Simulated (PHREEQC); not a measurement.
Part of a PHREEQC output (ion-association model, wateq4f.dat) (species under 1e-09 mol/kgw left out):

```
Initial solution 1.

-----------------------------Solution composition------------------------------

	Elements           Molality       Moles

	Ca                2.797e-03   2.797e-03
	Cl                5.958e-03   5.958e-03
	Fe(3)             7.009e-04   7.009e-04
	K                 7.911e-05   7.911e-05
	Mg                2.273e-03   2.273e-03
	Mn(2)             6.870e-06   6.870e-06
	Na                4.529e-03   4.529e-03
	Pb                1.503e-05   1.503e-05
	S(6)              5.586e-03   5.586e-03

----------------------------Description of solution----------------------------

                                       pH  =   3.870
                                       pe  =   8.300
                        Activity of water  =   1.000
                 Ionic strength (mol/kgw)  =   2.247e-02
                       Mass of water (kg)  =   1.000e+00
                 Total alkalinity (eq/kg)  =  -6.189e-04
                       Temperature (°C)  =  25.00
                  Electrical balance (eq)  =  -1.017e-03
 Percent error, 100*(Cat-|An|)/(Cat+|An|)  =  -3.63
                               Iterations  =  11
                                  Total H  = 1.110136e+02
                                  Total O  = 5.552953e+01

----------------------------Distribution of species----------------------------

                                               Log       Log       Log    mole V
   Species          Molality    Activity  Molality  Activity     Gamma  cm³/mol

   H+              1.524e-04   1.349e-04    -3.817    -3.870    -0.053      0.00
   H2O             5.551e+01   9.996e-01     1.744    -0.000     0.000     18.07
Ca            2.797e-03
   Ca+2            2.196e-03   1.259e-03    -2.658    -2.900    -0.242     (0)
   CaSO4           6.005e-04   6.036e-04    -3.221    -3.219     0.002     (0)
   CaHSO4+         5.515e-07   4.770e-07    -6.258    -6.321    -0.063     (0)
Cl            5.958e-03
   Cl-             5.956e-03   5.130e-03    -2.225    -2.290    -0.065     (0)
   PbCl+           1.044e-06   9.025e-07    -5.981    -6.045    -0.063     (0)
   FeCl+2          7.373e-07   4.190e-07    -6.132    -6.378    -0.245     (0)
   MnCl+           7.614e-08   6.611e-08    -7.118    -7.180    -0.061     (0)
   FeCl2+          1.110e-08   9.601e-09    -7.955    -8.018    -0.063     (0)
   PbCl2           7.299e-09   7.337e-09    -8.137    -8.134     0.002     (0)
Fe(3)         7.009e-04
   Fe(OH)2+        3.650e-04   3.176e-04    -3.438    -3.498    -0.060     (0)
   FeOH+2          2.277e-04   1.294e-04    -3.643    -3.888    -0.245     (0)
   FeSO4+          8.208e-05   7.127e-05    -4.086    -4.147    -0.061     (0)
   Fe+3            8.108e-06   2.705e-06    -5.091    -5.568    -0.477     (0)
   Fe2(OH)2+4      4.600e-06   4.508e-07    -5.337    -6.346    -1.009     (0)
   Fe(SO4)2-       4.332e-06   3.747e-06    -5.363    -5.426    -0.063     (0)
   Fe3(OH)4+5      1.127e-06   2.991e-08    -5.948    -7.524    -1.576     (0)
   FeCl+2          7.373e-07   4.190e-07    -6.132    -6.378    -0.245     (0)
   Fe(OH)3         3.016e-07   3.032e-07    -6.521    -6.518     0.002     (0)
   FeHSO4+2        4.601e-08   2.574e-08    -7.337    -7.589    -0.252     (0)
   FeCl2+          1.110e-08   9.601e-09    -7.955    -8.018    -0.063     (0)
K             7.911e-05
   K+              7.781e-05   6.701e-05    -4.109    -4.174    -0.065     (0)
   KSO4-           1.300e-06   1.131e-06    -5.886    -5.946    -0.060     (0)
Mg            2.273e-03
   Mg+2            1.715e-03   9.956e-04    -2.766    -3.002    -0.236     (0)
   MgSO4           5.580e-04   5.609e-04    -3.253    -3.251     0.002     (0)
Mn(2)         6.870e-06
   Mn+2            5.448e-06   3.164e-06    -5.264    -5.500    -0.236     (0)
   MnSO4           1.345e-06   1.352e-06    -5.871    -5.869     0.002     (0)
   MnCl+           7.614e-08   6.611e-08    -7.118    -7.180    -0.061     (0)
Na            4.529e-03
   Na+             4.475e-03   3.878e-03    -2.349    -2.411    -0.062     (0)
   NaSO4-          5.367e-05   4.670e-05    -4.270    -4.331    -0.060     (0)
Pb            1.503e-05
   Pb+2            7.899e-06   4.420e-06    -5.102    -5.355    -0.252     (0)
   PbSO4           5.941e-06   5.972e-06    -5.226    -5.224     0.002     (0)
   PbCl+           1.044e-06   9.025e-07    -5.981    -6.045    -0.063     (0)
   Pb(SO4)2-2      1.346e-07   7.531e-08    -6.871    -7.123    -0.252     (0)
   PbCl2           7.299e-09   7.337e-09    -8.137    -8.134     0.002     (0)
S(6)          5.586e-03
   SO4-2           4.237e-03   2.403e-03    -2.373    -2.619    -0.246     (0)
   CaSO4           6.005e-04   6.036e-04    -3.221    -3.219     0.002     (0)
   MgSO4           5.580e-04   5.609e-04    -3.253    -3.251     0.002     (0)
   FeSO4+          8.208e-05   7.127e-05    -4.086    -4.147    -0.061     (0)
   NaSO4-          5.367e-05   4.670e-05    -4.270    -4.331    -0.060     (0)
   HSO4-           3.640e-05   3.152e-05    -4.439    -4.501    -0.063     (0)
   PbSO4           5.941e-06   5.972e-06    -5.226    -5.224     0.002     (0)
   Fe(SO4)2-       4.332e-06   3.747e-06    -5.363    -5.426    -0.063     (0)
   MnSO4           1.345e-06   1.352e-06    -5.871    -5.869     0.002     (0)
   KSO4-           1.300e-06   1.131e-06    -5.886    -5.946    -0.060     (0)
   CaHSO4+         5.515e-07   4.770e-07    -6.258    -6.321    -0.063     (0)
   Pb(SO4)2-2      1.346e-07   7.531e-08    -6.871    -7.123    -0.252     (0)
   FeHSO4+2        4.601e-08   2.574e-08    -7.337    -7.589    -0.252     (0)

------------------------------Saturation indices-------------------------------

  Phase               SI** log IAP   log K(298 K,   1 atm)

  Anglesite        -0.18     -7.97   -7.79  PbSO4
  Birnessite      -17.02     26.58   43.60  MnO2
  Brucite         -12.10      4.74   16.84  Mg(OH)2
  Cotunnite        -5.16     -9.93   -4.77  PbCl2
  Epsomite         -3.48     -5.62   -2.14  MgSO4:7H2O
  Fe(OH)2.7Cl.3     7.23      4.19   -3.04  Fe(OH)2.7Cl0.3
  Fe(OH)3(a)        1.15      6.04    4.89  Fe(OH)3
  Goethite          7.04      6.04   -1.00  FeOOH
  Gypsum           -0.94     -5.52   -4.58  CaSO4:2H2O
  H2(g)           -24.34    -27.49   -3.15  H2
  H2O(g)           -1.51     -0.00    1.51  H2O
  Halite           -6.28     -4.70    1.58  NaCl
  Hausmannite     -29.97     31.06   61.03  Mn3O4
  Hematite         16.09     12.08   -4.01  Fe2O3
  Jarosite(ss)      7.05     -2.78   -9.83  (K0.77Na0.03H0.2)Fe3(SO4)2(OH)6
  Jarosite-K        6.31     -2.90   -9.21  KFe3(SO4)2(OH)6
  Jarosite-Na       4.15     -1.13   -5.28  NaFe3(SO4)2(OH)6
  JarositeH         2.80     -2.59   -5.39  (H3O)Fe3(SO4)2(OH)6
  Larnakite        -5.31     -5.59   -0.28  PbO:PbSO4
  Litharge        -10.33      2.39   12.72  PbO
  Maghemite         5.70     12.08    6.39  Fe2O3
  Manganite       -10.93     14.41   25.34  MnOOH
  Massicot        -10.52      2.39   12.91  PbO
  Minium          -42.19     31.50   73.69  Pb3O4
  Mirabilite       -6.33     -7.44   -1.11  Na2SO4:10H2O
  MnCl2:4H2O      -12.79    -10.08    2.71  MnCl2:4H2O
  MnSO4           -10.79     -8.12    2.67  MnSO4
  Nsutite         -15.98     26.58   42.56  MnO2
  O2(g)           -34.51    -37.40   -2.89  O2
  Pb(OH)2          -5.76      2.39    8.15  Pb(OH)2
  Pb2O(OH)2       -21.43      4.77   26.20  PbO:Pb(OH)2
  Pb2O3           -31.93     29.11   61.04  Pb2O3
  Pb3O2SO4        -13.60     -3.20   10.40  PbSO4:2PbO
  Pb4(OH)6SO4     -21.92     -0.82   21.10  Pb4(OH)6SO4
  Pb4O3SO4        -22.92     -0.82   22.10  PbSO4:3PbO
  PbMetal         -26.22    -21.95    4.27  Pb
  PbO:0.3H2O      -10.59      2.39   12.98  PbO:0.33H2O
  Plattnerite     -22.57     26.73   49.30  PbO2
  Portlandite     -17.96      4.84   22.80  Ca(OH)2
  Pyrochroite     -12.96      2.24   15.20  Mn(OH)2
  Pyrolusite      -14.80     26.58   41.38  MnO2
  Thenardite       -7.26     -7.44   -0.18  Na2SO4

**For a gas, SI = log10(fugacity). Fugacity = pressure * phi / 1 atm.
  For ideal gases, phi = 1.
```

Task: What share of the S does its main species hold, and what mean charge does dissolved S carry?

Result: SO4-2 holds 76 % of the S; over all its species the charge per S is -1.52.

Precipitation was switched off in this run. The solution is supersaturated, for example in Jarosite-K, Fe(OH)3(a), so a real one may precipitate; this is no full list. Rows of some solids may be left out of the saturation table.
